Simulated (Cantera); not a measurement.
Reactions in the system Cr-H-N-O

Standard-state values (1 bar) from the NASA 1993 polynomials, evaluated with Cantera. Values are per mole of reaction as written; species without (g) are pure solids or liquids, kept so even where they would boil at 1 bar.

3 H2O2(g) + 4 CrN ⇌ 2 Cr2O3 + 4 N(g) + 6 H(g)

```json
[
 {"T (K)": "698", "ΔH° (kJ)": "1844.3", "ΔS° (J/K)": "691.0", "ΔG° (kJ)": "1362.0", "log10 K": "-101.92"},
 {"T (K)": "748", "ΔH° (kJ)": "1848.3", "ΔS° (J/K)": "696.4", "ΔG° (kJ)": "1327.3", "log10 K": "-92.69"},
 {"T (K)": "798", "ΔH° (kJ)": "1852.1", "ΔS° (J/K)": "701.4", "ΔG° (kJ)": "1292.4", "log10 K": "-84.59"},
 {"T (K)": "848", "ΔH° (kJ)": "1855.7", "ΔS° (J/K)": "705.8", "ΔG° (kJ)": "1257.2", "log10 K": "-77.44"},
 {"T (K)": "898", "ΔH° (kJ)": "1859.2", "ΔS° (J/K)": "709.8", "ΔG° (kJ)": "1221.8", "log10 K": "-71.07"}
]
```
